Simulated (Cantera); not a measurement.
What does this Cantera script print?

```python
import numpy as np
import cantera as ct

gas_names = """
    C CF CF2 CF3 CF4 CH CHF3 CH2 CH2F2 CH3 CH3F CH4 C2 C2F2 C2F4 C2H C2HF C2H2,acetylene C2H2,vinylidene
    C2H3,vinyl C2H4 C2H5 C2H6 C3 C3H3,propargyl C3H4,allene C3H4,propyne C3H4,cyclo- C3H5,allyl
    C3H6,propylene C3H6,cyclo- C3H7,n-propyl C3H7,i-propyl C3H8 C4 C4H2 C4H4,1,3-cyclo- C4H6,butadiene
    C4H6,2-butyne C4H6,cyclo- C4H8,1-butene C4H8,cis2-buten C4H8,tr2-butene C4H8,isobutene C4H8,cyclo-
    C4H9,n-butyl C4H9,i-butyl C4H9,s-butyl C4H9,t-butyl C4H10,isobutane C4H10,n-butane C5 C5H6,1,3cyclo-
    C5H8,cyclo- C5H10,1-pentene C5H10,cyclo- C5H11,pentyl C5H11,t-pentyl C5H12,n-pentane C5H12,i-pentane
    CH3C(CH3)2CH3 C6H2 C6H5,phenyl C6H6 C6H10,cyclo- C6H12,1-hexene C6H12,cyclo- C6H13,n-hexyl
    C7H7,benzyl C7H8 C7H14,1-heptene C7H15,n-heptyl C7H16,n-heptane C8H8,styrene C8H10,ethylbenz
    C8H16,1-octene C8H17,n-octyl C8H18,isooctane C8H18,n-octane C9H19,n-nonyl C10H8,naphthale
    C10H21,n-decyl C12H9,o-bipheny C12H10,bipheny F F2 H HF H2 H2F2 H3F3 H4F4 H5F5 H6F6 H7F7
""".split()
cond_names = """
    C(gr) C6H6(L) C7H8(L) C8H18(L),n-octa
""".split()


def load(file, names, dense=False):
    # The tables refer to 1 bar. Condensed volumes are neglected.
    table = {s.name: s for s in ct.Species.list_from_file(file)}
    out = []
    for n in names:
        d = dict(table[n].input_data)
        d["thermo"] = dict(d["thermo"], **{"reference-pressure": 1e5})
        if dense:
            d["equation-of-state"] = {"model": "constant-volume", "density": "1e6 g/cm^3"}
        out.append(ct.Species.from_dict(d))
    return out


gas = ct.Solution(thermo="ideal-gas", species=load("nasa_gas.yaml", gas_names))
cond = {s.name: ct.Solution(thermo="fixed-stoichiometry", species=[s], name=s.name)
        for s in load("nasa_condensed.yaml", cond_names, dense=True)}
atoms = {
    'c-C4F8': {'C': 4, 'F': 8},
    'CH4': {'C': 1, 'H': 4},
    'H2': {'H': 2},
}
top_T = {'C(gr)': 4500}  # K; cautious upper limits of use, not melting points


def equilibrate(T, P, feed):
    n = {}
    for name, mol in feed.items():
        for a, k in atoms[name].items():
            n[a] = n.get(a, 0.0) + k * mol
    gas.TPX = T, P, n
    mass = sum(n.values()) * gas.mean_molecular_weight
    gas.equilibrate("TP")
    valid = [c for c in cond.values() if c.min_temp <= T <= top_T.get(c.name, c.max_temp)]
    mix = ct.Mixture([(gas, mass / gas.mean_molecular_weight)] + [(c, 0.0) for c in valid])
    mix.T, mix.P = T, P
    mix.equilibrate("TP", solver="vcs", rtol=1e-11, max_steps=5000)
    return mix


results = []
feed = {'c-C4F8': 1, 'CH4': 0.023, 'H2': 1.2}  # mol
T = 2625  # K
P = 7.9  # Pa
mix = equilibrate(T, P, feed)
results.append((T, P, feed, dict(zip(mix.species_names, mix.species_moles))))
print(gas.report(threshold=0.0001))
for i in range(1, mix.n_phases):
    print(f"{mix.phase(i).name:16s} {mix.phase_moles(i):12.5e} mol")
```

Output:

```
       temperature   2625 K
          pressure   7.9 Pa
           density   7.1713e-06 kg/m^3
  mean mol. weight   19.812 kg/kmol
   phase of matter   gas

                          1 kg             1 kmol
                     ---------------   ---------------
          enthalpy        4.8987e+06        9.7055e+07  J
   internal energy        3.7971e+06        7.5229e+07  J
           entropy             15619        3.0945e+05  J/K
    Gibbs function       -3.6101e+07       -7.1525e+08  J
 heat capacity c_p            1350.8             26764  J/K
 heat capacity c_v            931.19             18449  J/K

                      mass frac. Y      mole frac. X     chem. pot. / RT
                     ---------------   ---------------   ---------------
                 C         0.0065567          0.010815           -3.3773
                CF           0.04621          0.029524           -32.122
               CF2          0.003878         0.0015364           -60.866
                C2         0.0045748         0.0037731           -6.7546
                C3          0.072722          0.039985           -10.132
                C5        0.00060581        0.00019986           -16.887
                 F           0.60186           0.62765           -28.744
                 H         0.0013675          0.026878           -20.094
                HF           0.26206           0.25952           -48.838
     [  +86 minor]        0.00016125        0.00011867

C(gr)             2.53888e+00 mol
```

Method: chemical equilibrium by Gibbs-energy minimisation in Cantera with the NASA 1993 tables (ideal gas, pure condensed phases). The feed counts by its element totals alone.
